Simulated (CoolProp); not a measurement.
A single-stage vapour-compression cycle with acetone: evaporating at 327.15 K (dew point), condensing at 377.15 K (bubble point), superheat 5 K, subcooling 0 K, compressor efficiency 0.7, no pressure losses. Each further row changes one setting.

Computed with CoolProp (reference Helmholtz-energy equation of state, Lemmon 2006). It is a short technical equation, of lower accuracy than the large ones.

```tsv
case	cooling COP	pressure ratio	discharge temperature (K)	refrigerating effect (kJ/kg)	volumetric capacity (kJ/m³)
as stated	___	4.37	406.1	396	823
evaporating temperature 332.15 K	4.49	3.68	402.9	___	981
condensing temperature 372.15 K	4.44	3.85	___	408	848
subcooling 5 K	4.04	4.37	406.1	408	848
superheat 15 K	___	4.37	416.7	411	825
compressor efficiency 0.6	3.36	4.37	415.4	396	823
```

Question: Complete the blanks.

Answer: 
- as stated, cooling COP: 3.92
- evaporating temperature 332.15 K, refrigerating effect (kJ/kg): 402
- condensing temperature 372.15 K, discharge temperature (K): 399.5
- superheat 15 K, cooling COP: 3.93
